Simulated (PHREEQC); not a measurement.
## Acid mine or pickling water

Model water analysis in mg/L, 25 °C, pH 3.15, pe 9:

```
constituent   mg/L
-----------  -----
Na             328
K            0.337
Ca            23.3
Mg             208
Cl             268
S(6) as SO4   1320
Zn            1.05
B             2.74
```

Valence states are taken as typed.

Computed with PHREEQC (ion-association model, phreeqc.dat).

Question: Give the saturation index SI = log(IAP/K) of Gypsum (CaSO4:2H2O), Halite (NaCl), before anything precipitates. Which could form?

Answer: Gypsum -1.44; Halite -5.71. All of them are undersaturated. (pH 3.15.)

A positive SI says that a solid can form, not how fast.
